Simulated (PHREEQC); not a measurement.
Part of a PHREEQC output (ion-association model, phreeqc.dat) (species under 1e-09 mol/kgw left out):

```
Initial solution 1.

-----------------------------Solution composition------------------------------

	Elements           Molality       Moles

	F                 4.038e-03   4.038e-03
	N(-3)             1.760e-04   1.760e-04
	Na                2.100e-04   2.100e-04
	Si                8.800e-05   8.800e-05

----------------------------Description of solution----------------------------

                                       pH  =   2.957      Charge balance
                                       pe  =   4.000
    Specific Conductance (µS/cm,  25°C)  = 486
                        Density (g/cm³)  =   0.99710
                               Volume (L)  =   1.00300
                        Activity of water  =   1.000
                 Ionic strength (mol/kgw)  =   1.621e-03
                       Mass of water (kg)  =   1.000e+00
                 Total alkalinity (eq/kg)  =  -3.652e-03
                       Temperature (°C)  =  25.00
                  Electrical balance (eq)  =  -3.903e-18
 Percent error, 100*(Cat-|An|)/(Cat+|An|)  =  -0.00
                               Iterations  =  15
                                  Total H  = 1.110165e+02
                                  Total O  = 5.550624e+01

----------------------------Distribution of species----------------------------

                                               Log       Log       Log    mole V
   Species          Molality    Activity  Molality  Activity     Gamma  cm³/mol

   H+              1.153e-03   1.105e-03    -2.938    -2.957    -0.018      0.00
   H2O             5.551e+01   9.999e-01     1.744    -0.000     0.000     18.07
F             4.038e-03
   HF              2.160e-03   2.161e-03    -2.665    -2.665     0.000     12.50
   F-              1.364e-03   1.304e-03    -2.865    -2.885    -0.020     -1.31
   SiF6-2          8.183e-05   6.853e-05    -4.087    -4.164    -0.077     42.60
   HF2-            1.131e-05   1.081e-05    -4.947    -4.966    -0.019     22.07
   NaF             1.505e-07   1.506e-07    -6.822    -6.822     0.000      7.26
N(-3)         1.760e-04
   NH4+            1.760e-04   1.681e-04    -3.754    -3.774    -0.020     17.97
Na            2.100e-04
   Na+             2.098e-04   2.007e-04    -3.678    -3.697    -0.019     -1.47
   NaF             1.505e-07   1.506e-07    -6.822    -6.822     0.000      7.26
Si            8.800e-05
   SiF6-2          8.183e-05   6.853e-05    -4.087    -4.164    -0.077     42.60
   H4SiO4          6.173e-06   6.176e-06    -5.209    -5.209     0.000     52.08

------------------------------Saturation indices-------------------------------

  Phase               SI** log IAP   log K(298 K,   1 atm)

  Chalcedony       -1.66     -5.21   -3.55  SiO2
  H2(g)           -13.96    -17.06   -3.10  H2
  H2O(g)           -1.50     -0.00    1.50  H2O
  NH3(g)          -11.86    -10.06    1.80  NH3
  O2(g)           -55.36    -58.25   -2.89  O2
  Quartz           -1.23     -5.21   -3.98  SiO2
  SiO2(a)          -2.50     -5.21   -2.71  SiO2

**For a gas, SI = log10(fugacity). Fugacity = pressure * phi / 1 atm.
  For ideal gases, phi = 1.
```

Task: What share of the Si does its main species hold, and what mean charge does dissolved Si carry?

Result: SiF6-2 holds 93 % of the Si; over all its species the charge per Si is -1.86.

Precipitation was switched off in this run. SiF6-2 is the database's only silicon fluoride. Rows of some solids may be left out of the saturation table. The pe isn't typed and stays at its default of 4, so the indices of metals, sulfur and redox gases mean little. The printed conductance leaves out ions that have no diffusion coefficient in the database.
